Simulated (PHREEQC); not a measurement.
Polishing slurry liquid: an equilibrium model

Consider water at 25 °C with 0.046 mol H2SO4, 6.5e-06 mol H4SiO4 and 0.0032 mol KH2PO4 per kg of water. Closed to the air; pH follows from the charge balance.

The numbers come from PHREEQC with the ion-association model, wateq4f.dat.

Give the saturation index SI = log(IAP/K) of SiO2(a) (SiO2), Quartz (SiO2), Chalcedony (SiO2), before anything precipitates. Which could form?

SiO2(a) -2.47; Quartz -1.20; Chalcedony -1.63. All of them are undersaturated. (pH 1.32.)

H3PO4, which wateq4f.dat lacks, is added to it with the constant of phreeqc.dat.
